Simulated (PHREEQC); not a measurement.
PHREEQC input (ion-association model, wateq4f.dat):

```
SOLUTION 1
  temp 20
  units mol/kgw
  pH 7 charge
  Br 0.006
  Zn 0.003
  Cl 0.114
  Cu(2) 0.057
END
```

Output (species under 1e-12 mol/kgw left out):

```
Initial solution 1.

-----------------------------Solution composition------------------------------

	Elements           Molality       Moles

	Br                6.000e-03   6.000e-03
	Cl                1.140e-01   1.140e-01
	Cu(2)             5.700e-02   5.700e-02
	Zn                3.000e-03   3.000e-03

----------------------------Description of solution----------------------------

                                       pH  =   4.430      Charge balance
                                       pe  =   4.000
                        Activity of water  =   0.997
                 Ionic strength (mol/kgw)  =   1.708e-01
                       Mass of water (kg)  =   1.000e+00
                 Total alkalinity (eq/kg)  =   2.198e-10
                       Temperature (°C)  =  20.00
                  Electrical balance (eq)  =   4.053e-10
 Percent error, 100*(Cat-|An|)/(Cat+|An|)  =   0.00
                               Iterations  =   8
                                  Total H  = 1.110125e+02
                                  Total O  = 5.550626e+01

----------------------------Distribution of species----------------------------

                                               Log       Log       Log    mole V
   Species          Molality    Activity  Molality  Activity     Gamma  cm³/mol

   H+              4.614e-05   3.714e-05    -4.336    -4.430    -0.094      0.00
   OH-             2.526e-10   1.822e-10    -9.598    -9.739    -0.142     (0)
   H2O             5.551e+01   9.970e-01     1.744    -0.001     0.000     18.05
Br            6.000e-03
   Br-             5.998e-03   4.530e-03    -2.222    -2.344    -0.122     (0)
   ZnBr+           1.506e-06   1.137e-06    -5.822    -5.944    -0.122     (0)
   ZnBr2           1.972e-09   2.051e-09    -8.705    -8.688     0.017     (0)
Cl            1.140e-01
   Cl-             1.094e-01   7.937e-02    -0.961    -1.100    -0.139     (0)
   CuCl+           4.145e-03   3.033e-03    -2.382    -2.518    -0.136     (0)
   ZnCl+           2.227e-04   1.630e-04    -3.652    -3.788    -0.136     (0)
   CuCl2           1.177e-04   1.224e-04    -3.929    -3.912     0.017     (0)
   ZnCl2           1.276e-05   1.327e-05    -4.894    -4.877     0.017     (0)
   ZnCl3-          1.566e-06   1.146e-06    -5.805    -5.941    -0.136     (0)
   ZnCl4-2         1.380e-07   4.379e-08    -6.860    -7.359    -0.499     (0)
   ZnOHCl          6.474e-08   6.734e-08    -7.189    -7.172     0.017     (0)
   CuCl3-          4.303e-08   3.149e-08    -7.366    -7.502    -0.136     (0)
   CuCl4-2         3.509e-11   1.114e-11   -10.455   -10.953    -0.499     (0)
Cu(2)         5.700e-02
   Cu+2            5.269e-02   1.822e-02    -1.278    -1.740    -0.461     (0)
   CuCl+           4.145e-03   3.033e-03    -2.382    -2.518    -0.136     (0)
   CuCl2           1.177e-04   1.224e-04    -3.929    -3.912     0.017     (0)
   Cu2(OH)2+2      1.942e-05   6.314e-06    -4.712    -5.200    -0.488     (0)
   CuOH+           6.681e-06   4.890e-06    -5.175    -5.311    -0.136     (0)
   Cu(OH)2         2.636e-07   2.742e-07    -6.579    -6.562     0.017     (0)
   CuCl3-          4.303e-08   3.149e-08    -7.366    -7.502    -0.136     (0)
   CuCl4-2         3.509e-11   1.114e-11   -10.455   -10.953    -0.499     (0)
Zn            3.000e-03
   Zn+2            2.761e-03   9.546e-04    -2.559    -3.020    -0.461     (0)
   ZnCl+           2.227e-04   1.630e-04    -3.652    -3.788    -0.136     (0)
   ZnCl2           1.276e-05   1.327e-05    -4.894    -4.877     0.017     (0)
   ZnCl3-          1.566e-06   1.146e-06    -5.805    -5.941    -0.136     (0)
   ZnBr+           1.506e-06   1.137e-06    -5.822    -5.944    -0.122     (0)
   ZnCl4-2         1.380e-07   4.379e-08    -6.860    -7.359    -0.499     (0)
   ZnOHCl          6.474e-08   6.734e-08    -7.189    -7.172     0.017     (0)
   ZnOH+           2.530e-08   1.910e-08    -7.597    -7.719    -0.122     (0)
   ZnBr2           1.972e-09   2.051e-09    -8.705    -8.688     0.017     (0)
   Zn(OH)2         8.325e-12   8.659e-12   -11.080   -11.063     0.017     (0)

------------------------------Saturation indices-------------------------------

  Phase               SI** log IAP   log K(293 K,   1 atm)

  Atacamite         1.13      8.71    7.57  Cu2(OH)3Cl
  Cu(OH)2          -1.71      7.12    8.83  Cu(OH)2
  H2(g)           -16.86    -19.99   -3.13  H2
  H2O(g)           -1.64     -0.00    1.64  H2O
  Melanothallite   -7.82     -3.94    3.88  CuCl2
  O2(g)           -51.19    -54.05   -2.85  O2
  Tenorite         -0.69      7.12    7.81  CuO
  Zincite(c)       -5.57      5.84   11.41  ZnO
  Zn(OH)2-a        -6.61      5.84   12.45  Zn(OH)2
  Zn(OH)2-b        -5.91      5.84   11.75  Zn(OH)2
  Zn(OH)2-c        -6.36      5.84   12.20  Zn(OH)2
  Zn(OH)2-e        -5.66      5.84   11.50  Zn(OH)2
  Zn(OH)2-g        -5.87      5.84   11.71  Zn(OH)2
  Zn2(OH)3Cl       -9.05      6.15   15.20  Zn2(OH)3Cl
  Zn5(OH)8Cl2     -20.37     18.13   38.50  Zn5(OH)8Cl2
  ZnBr2:2H2O      -13.01     -7.71    5.30  ZnBr2:2H2O
  ZnCl2           -12.47     -5.22    7.25  ZnCl2
  ZnMetal         -37.24    -11.02   26.22  Zn
  ZnO(a)           -5.47      5.84   11.31  ZnO

**For a gas, SI = log10(fugacity). Fugacity = pressure * phi / 1 atm.
  For ideal gases, phi = 1.
```

No solid was allowed to form. Examples of supersaturated solids here: Atacamite. Others may be too. Rows of some solids may be left out of the saturation table. The pe isn't typed and stays at its default of 4, so the indices of metals, sulfur and redox gases mean little.
